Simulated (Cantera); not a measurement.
An adiabatic, constant-pressure homogeneous reactor starts with C2H4 : O2 : N2 = 1 : 2.73 : 10.3 (molar parts), equivalence ratio 1.1, at 1373 K and 0.350 bar.

Computed with Cantera and GRI-Mech 3.0 (53 species, 325 reactions). GRI-Mech 3.0 was tuned for natural gas; its chemistry of ethylene as a main component is partial and can be far from experiment.

One state of this run: T (K) = 2712; x C2H4 = <1e-12; x O2 = 0.0202; x H2 = 0.0185; x CO = 0.0747; x CH2 = <1e-12; x NO = 0.00478. x: mole fraction; the columns are a selection and need not sum to one.

### Question
Which value of t (s) does it belong to?
A) 0.000357
B) 0.00337
C) 0.00110
D) 1.23e-5

### Answer
B, 0.00337
